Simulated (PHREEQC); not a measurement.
PHREEQC input (Pitzer model, pitzer.dat):

```
SOLUTION 1
  temp 25
  units mg/kgw
  pH 4
  Na 1610
  K 0.189
  Ca 56.7
  Mg 157
  Cl 970
  S(6) 2630 as SO4
END
```

Output (species under 1e-12 mol/kgw left out):

```
Initial solution 1.

-----------------------------Solution composition------------------------------

	Elements           Molality       Moles

	Ca                1.415e-03   1.415e-03
	Cl                2.736e-02   2.736e-02
	K                 4.834e-06   4.834e-06
	Mg                6.460e-03   6.460e-03
	Na                7.003e-02   7.003e-02
	S(6)              2.738e-02   2.738e-02

----------------------------Description of solution----------------------------

                                       pH  =   4.000
                                       pe  =   4.000
    Specific Conductance (µS/cm,  25°C)  = 8186
                        Density (g/cm³)  =   1.00174
                               Volume (L)  =   1.00367
                        Activity of water  =   0.998
                 Ionic strength (mol/kgw)  =   1.191e-01
                       Mass of water (kg)  =   1.000e+00
                 Total alkalinity (eq/kg)  =  -2.346e-04
                       Temperature (°C)  =  25.00
                  Electrical balance (eq)  =   3.904e-03
 Percent error, 100*(Cat-|An|)/(Cat+|An|)  =   2.32
                               Iterations  =   7
                         Gamma iterations  =   3
                      Osmotic coefficient  =   0.85536
                         Density of water  =   0.99704
                                  Total H  = 1.110127e+02
                                  Total O  = 5.561573e+01

----------------------------Distribution of species----------------------------

                                                    MacInnes  MacInnes
                                MacInnes       Log       Log       Log    mole V
   Species          Molality    Activity  Molality  Activity     Gamma  cm³/mol

   H+              1.342e-04   1.000e-04    -3.872    -4.000    -0.128      0.00
   OH-             1.378e-10   1.010e-10    -9.861    -9.996    -0.135     -3.68
   H2O             5.551e+01   9.980e-01     1.744    -0.001     0.000     18.07
Ca            1.415e-03
   Ca+2            1.415e-03   3.330e-04    -2.849    -3.478    -0.628    -17.38
Cl            2.736e-02
   Cl-             2.736e-02   2.066e-02    -1.563    -1.685    -0.122     18.37
K             4.834e-06
   K+              4.834e-06   3.632e-06    -5.316    -5.440    -0.124      9.26
Mg            6.460e-03
   Mg+2            6.460e-03   1.799e-03    -2.190    -2.745    -0.555    -21.09
   MgOH+           3.650e-11   2.787e-11   -10.438   -10.555    -0.117     (0)
Na            7.003e-02
   Na+             7.003e-02   5.332e-02    -1.155    -1.273    -0.118     -1.06
S(6)          2.738e-02
   SO4-2           2.728e-02   8.029e-03    -1.564    -2.095    -0.531     15.98
   HSO4-           1.004e-04   7.649e-05    -3.998    -4.116    -0.118     40.56

------------------------------Saturation indices-------------------------------

  Phase               SI** log IAP   log K(298 K,   1 atm)

  Arcanite        -11.10    -12.97   -1.88  K2SO4
  Bischofite      -10.71     -6.12    4.59  MgCl2:6H2O
  Brucite         -11.86    -22.74  -10.88  Mg(OH)2
  Carnallite      -17.67    -13.24    4.42  KMgCl3:6H2O
  Epsomite         -3.00     -4.85   -1.85  MgSO4:7H2O
  Glaserite       -17.98    -21.78   -3.80  NaK3(SO4)2
  Glauberite       -4.86    -10.21   -5.35  Na2Ca(SO4)2
  Goergeyite      -11.47    -40.84  -29.37  K2Ca5(SO4)6H2O
  Gypsum           -0.97     -5.57   -4.60  CaSO4:2H2O
  H2O(g)           -1.50     -0.00    1.50  H2O
  Halite           -4.54     -2.96    1.58  NaCl
  Hexahydrite      -3.28     -4.85   -1.57  MgSO4:6H2O
  Kainite         -11.77    -11.97   -0.19  KMgClSO4:3H2O
  Kieserite        -4.57     -4.84   -0.27  MgSO4:H2O
  Leonhardite      -3.96     -4.84   -0.89  MgSO4:4H2O
  Leonite         -13.84    -17.82   -3.98  K2Mg(SO4)2:4H2O
  MgCl2_2H2O      -20.67     -6.12   14.56  MgCl2:2H2O
  MgCl2_4H2O      -13.10     -6.12    6.98  MgCl2:4H2O
  Mirabilite       -3.41     -4.65   -1.24  Na2SO4:10H2O
  Misenite        -71.38    -82.19  -10.81  K8H6(SO4)7
  Pentahydrite     -3.56     -4.84   -1.28  MgSO4:5H2O
  Polyhalite      -15.22    -28.96  -13.74  K2MgCa2(SO4)4:2H2O
  Portlandite     -18.28    -23.47   -5.19  Ca(OH)2
  Schoenite       -13.49    -17.82   -4.33  K2Mg(SO4)2:6H2O
  Sylvite          -8.03     -7.12    0.90  KCl
  Syngenite       -12.12    -18.55   -6.43  K2Ca(SO4)2:H2O
  Thenardite       -4.34     -4.64   -0.30  Na2SO4

**For a gas, SI = log10(fugacity). Fugacity = pressure * phi / 1 atm.
  For ideal gases, phi = 1.
```

This is a speciation only: nothing precipitates in the calculation. Complexes and solids missing from the database can't appear. Rows of some solids may be left out of the saturation table. The pe isn't typed and stays at its default of 4, so the indices of metals, sulfur and redox gases mean little.
